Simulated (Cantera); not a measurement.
What does this Cantera script print?

```python
import numpy as np
import cantera as ct

gas_names = """
    C CF CF2 CF3 CF4 CH CHF3 CH2 CH2F2 CH3 CH3F CH4 C2 C2F2 C2F4 C2H C2HF C2H2,acetylene C2H2,vinylidene
    C2H3,vinyl C2H4 C2H5 C2H6 C3 C3H3,propargyl C3H4,allene C3H4,propyne C3H4,cyclo- C3H5,allyl
    C3H6,propylene C3H6,cyclo- C3H7,n-propyl C3H7,i-propyl C3H8 C4 C4H2 C4H4,1,3-cyclo- C4H6,butadiene
    C4H6,2-butyne C4H6,cyclo- C4H8,1-butene C4H8,cis2-buten C4H8,tr2-butene C4H8,isobutene C4H8,cyclo-
    C4H9,n-butyl C4H9,i-butyl C4H9,s-butyl C4H9,t-butyl C4H10,isobutane C4H10,n-butane C5 C5H6,1,3cyclo-
    C5H8,cyclo- C5H10,1-pentene C5H10,cyclo- C5H11,pentyl C5H11,t-pentyl C5H12,n-pentane C5H12,i-pentane
    CH3C(CH3)2CH3 C6H2 C6H5,phenyl C6H6 C6H10,cyclo- C6H12,1-hexene C6H12,cyclo- C6H13,n-hexyl
    C7H7,benzyl C7H8 C7H14,1-heptene C7H15,n-heptyl C7H16,n-heptane C8H8,styrene C8H10,ethylbenz
    C8H16,1-octene C8H17,n-octyl C8H18,isooctane C8H18,n-octane C9H19,n-nonyl C10H8,naphthale
    C10H21,n-decyl C12H9,o-bipheny C12H10,bipheny F F2 H HF H2 H2F2 H3F3 H4F4 H5F5 H6F6 H7F7
""".split()
cond_names = """
    C(gr) C6H6(L) C7H8(L) C8H18(L),n-octa
""".split()


def load(file, names, dense=False):
    # The tables refer to 1 bar. Condensed volumes are neglected.
    table = {s.name: s for s in ct.Species.list_from_file(file)}
    out = []
    for n in names:
        d = dict(table[n].input_data)
        d["thermo"] = dict(d["thermo"], **{"reference-pressure": 1e5})
        if dense:
            d["equation-of-state"] = {"model": "constant-volume", "density": "1e6 g/cm^3"}
        out.append(ct.Species.from_dict(d))
    return out


gas = ct.Solution(thermo="ideal-gas", species=load("nasa_gas.yaml", gas_names))
cond = {s.name: ct.Solution(thermo="fixed-stoichiometry", species=[s], name=s.name)
        for s in load("nasa_condensed.yaml", cond_names, dense=True)}
atoms = {
    'CH2F2': {'C': 1, 'H': 2, 'F': 2},
    'H2': {'H': 2},
    'F2': {'F': 2},
}
top_T = {'C(gr)': 4500}  # K; cautious upper limits of use, not melting points


def equilibrate(T, P, feed):
    n = {}
    for name, mol in feed.items():
        for a, k in atoms[name].items():
            n[a] = n.get(a, 0.0) + k * mol
    gas.TPX = T, P, n
    mass = sum(n.values()) * gas.mean_molecular_weight
    gas.equilibrate("TP")
    valid = [c for c in cond.values() if c.min_temp <= T <= top_T.get(c.name, c.max_temp)]
    mix = ct.Mixture([(gas, mass / gas.mean_molecular_weight)] + [(c, 0.0) for c in valid])
    mix.T, mix.P = T, P
    mix.equilibrate("TP", solver="vcs", rtol=1e-11, max_steps=5000)
    return mix


results = []
feed = {'CH2F2': 1, 'H2': 4, 'F2': 0.062}  # mol
T = 750  # K
P = 350  # Pa
mix = equilibrate(T, P, feed)
results.append((T, P, feed, dict(zip(mix.species_names, mix.species_moles))))
x = sorted(zip(gas.X, gas.species_names), reverse=True)
print(f"T = {T:g} K  P = {P:g} Pa  gas = {mix.phase_moles(0):.4g} mol")
print("   x: " + "  ".join(f"{s} {v:.3e}" for v, s in x if v > 0.001))
print("   condensed (mol): " + ("  ".join(f"{mix.phase(i).name} {mix.phase_moles(i):.4g}"
      for i in range(1, mix.n_phases) if mix.phase_moles(i) > 1e-12) or "none"))
```

Result:

```
T = 750 K  P = 350 Pa  gas = 6.034 mol
   x: H2 6.434e-01  HF 3.520e-01  CH4 4.627e-03
   condensed (mol): C(gr) 0.9721
```

Method: chemical equilibrium by Gibbs-energy minimisation in Cantera with the NASA 1993 tables (ideal gas, pure condensed phases).
